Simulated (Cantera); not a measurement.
## Gas-phase reforming

An isothermal, constant-pressure homogeneous reactor starts with 45.5 % CH₄, 54.5 % H₂O, at 1248 K and 4.05 atm.

Computed with Cantera and GRI-Mech 3.0 (53 species, 325 reactions).

```
t (s)     x CH₄  x H₂O  x H₂O₂   x CH₂CO   x HO₂
--------  -----  -----  ------  --------  ------
0.000200  0.455  0.545  <1e-12    <1e-12  <1e-12
0.000796  0.455  0.545  <1e-12    <1e-12  <1e-12
0.00317   0.455  0.545  <1e-12    <1e-12  <1e-12
0.0126    0.455  0.545  <1e-12    <1e-12  <1e-12
0.0502    0.454  0.545  <1e-12    <1e-12  <1e-12
0.200     0.454  0.545  <1e-12  1.37e-10  <1e-12
0.796     0.452  0.545  <1e-12   2.14e-8  <1e-12
3.17      0.443  0.542  <1e-12   6.87e-7  <1e-12
12.6      0.411  0.532  <1e-12   2.93e-6  <1e-12
50.2      0.346  0.511  <1e-12   4.40e-6  <1e-12
200       0.346  0.486  <1e-12   2.62e-6  <1e-12
```
x: mole fraction; the columns are a selection and need not sum to one.

Equilibrium at this temperature and pressure: CH₄ 0.00524, H₂O 0.0443, H₂O₂ <1e-12, CH₂CO 2.76e-9, HO₂ <1e-12 (gas phase only).
